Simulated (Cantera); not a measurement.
Cantera with NASA thermochemical tables; ideal gases at 1 bar, condensed phases pure. Values are per mole of reaction as written; species without (g) are pure solids or liquids, kept so even where they would boil at 1 bar.

OH(g) + Na ⇌ NaOH, with ΔH° = -465.2 kJ and ΔS° = -170.4 J/K at 300 K.

**Question.** How far is the shortcut ΔG° ≈ ΔH°(300 K) − T·ΔS°(300 K) from the full temperature-dependent value at 875, 950, 1025, 1100, 1175, 1250, 1325 K?

**Answer.** 
| T (K) | shortcut (kJ) | full (kJ) | difference (kJ) | difference in log10 K | condensed phases |
|---|---|---|---|---|---|
| 875 | -316.1 | -322.9 | 6.8 | -0.40 | Na(l), NaOH(l) |
| 950 | -303.3 | -312.6 | 9.3 | -0.51 | Na(l), NaOH(l) |
| 1025 | -290.5 | -302.5 | 12.0 | -0.61 | Na(l), NaOH(l) |
| 1100 | -277.8 | -292.5 | 14.8 | -0.70 | Na(l), NaOH(l) |
| 1175 | -265.0 | -282.7 | 17.7 | -0.79 | Na(l), NaOH(l) |
| 1250 | -252.2 | -272.9 | 20.7 | -0.87 | Na(l), NaOH(l) |
| 1325 | -239.4 | -263.3 | 23.8 | -0.94 | Na(l), NaOH(l) |
The shortcut ignores heat capacities and the phase changes listed.
